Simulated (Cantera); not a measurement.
Standard-state values (1 bar) from the NASA 1993 polynomials, evaluated with Cantera. Values are per mole of reaction as written; species without (g) are pure solids or liquids, kept so even where they would boil at 1 bar.

6 Cs(g) + N₂(g) + 6 NH₄Cl ⇌ 6 CsCl + 8 NH₃(g), with ΔH° = -1596.4 kJ and ΔS° = 333.7 J/K at 300 K.

Task: How far is the shortcut ΔG° ≈ ΔH°(300 K) − T·ΔS°(300 K) from the full temperature-dependent value at 523, 548, 573, 598, 623, 648, 673, 698, 723, 748, 773 K?

Result: 
| T (K) | shortcut (kJ) | full (kJ) | difference (kJ) | difference in log10 K |
|---|---|---|---|---|
| 523 | -1770.9 | -1760.5 | -10.4 | 1.04 |
| 548 | -1779.3 | -1766.2 | -13.1 | 1.25 |
| 573 | -1787.6 | -1771.9 | -15.7 | 1.44 |
| 598 | -1795.9 | -1777.5 | -18.4 | 1.61 |
| 623 | -1804.3 | -1783.1 | -21.2 | 1.78 |
| 648 | -1812.6 | -1788.6 | -24.0 | 1.94 |
| 673 | -1821.0 | -1794.1 | -26.9 | 2.09 |
| 698 | -1829.3 | -1799.5 | -29.8 | 2.23 |
| 723 | -1837.7 | -1804.8 | -32.8 | 2.37 |
| 748 | -1846.0 | -1810.2 | -35.8 | 2.50 |
| 773 | -1854.3 | -1816.2 | -38.2 | 2.58 |
The shortcut ignores the heat-capacity change of the reaction.
